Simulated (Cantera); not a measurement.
Input (Python, Cantera) and output of one run.

```python
import numpy as np
import cantera as ct

gas_names = """
    O3
""".split()
cond_names = """
    TiO2(ru) TiO2(L) Ti(a) Ti(b) Ti(L)
""".split()


# ... load() reads the species with a 1 bar reference pressure and builds the phases ...
species = {s.name: s for s in load("nasa_gas.yaml", gas_names) + load("nasa_condensed.yaml", cond_names)}
# Each term lists the table entries of one substance; the one whose range holds T is used.
reactions = {
    '3 TiO2 = 2 O3(g) + 3 Ti':
        [(-3, ['TiO2(ru)', 'TiO2(L)']), (2, ['O3']), (3, ['Ti(a)', 'Ti(b)', 'Ti(L)'])],
}


def pick(names, T):
    return next(species[n] for n in names if species[n].thermo.min_temp <= T <= species[n].thermo.max_temp)


results = []
for label, terms in reactions.items():
    print(label)
    print("     T/K   dH/kJ  dS/(J/K)   dG/kJ   log10 K")
    for T in [598, 748, 898, 1048, 1198, 1348]:
        used = [(nu, pick(names, T)) for nu, names in terms]
        dH = sum(nu * s.thermo.h(T) for nu, s in used) / 1e6
        dS = sum(nu * s.thermo.s(T) for nu, s in used) / 1e3
        dG = dH - T * dS / 1e3
        logK = -dG * 1e6 / (ct.gas_constant * T * np.log(10))
        results.append((label, T, dH, dS, dG, logK, [s.name for _, s in used]))
        print(f"{T:8g} {dH:8.1f} {dS:8.1f} {dG:8.1f} {logK:8.2f}")
```

Result:

```
3 TiO2 = 2 O3(g) + 3 Ti
     T/K   dH/kJ  dS/(J/K)   dG/kJ   log10 K
     598   3111.5    404.9   2869.4  -250.63
     748   3108.0    399.8   2809.0  -196.16
     898   3105.0    396.1   2749.4  -159.92
    1048   3102.7    393.7   2690.1  -134.08
    1198   3113.2    402.8   2630.7  -114.70
    1348   3109.0    399.4   2570.5   -99.61
```

Standard-state values (1 bar) from the NASA 1993 polynomials, evaluated with Cantera. Condensed species are held in their standard states even where they would react or evaporate.
